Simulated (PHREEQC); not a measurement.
Reverse-osmosis permeate

Model water analysis in mg/kgw, 17 °C, pH 5.92, pe 9.2:

```
constituent           mg/kgw
------------------  --------
Na                      10.4
K                       11.2
Ca                      1.73
Mg                     0.604
Cl                      6.68
S(6) as SO4             2.58
Alkalinity as HCO3      38.3
Zn                   0.00817
Li                  0.000766
Br                     0.103
Ba                      1.15
```

Valence states are taken as typed.

Computed with PHREEQC (ion-association model, wateq4f.dat).

This is a speciation only: nothing precipitates in the calculation.

What charge-balance error does the model give?

charge-balance error 1.2 %.

In which forms is Zn present?

Zn+2 93 %, ZnHCO3+ 6.4 % of the Zn.

Examples of supersaturated solids here: Barite. Others may be too.
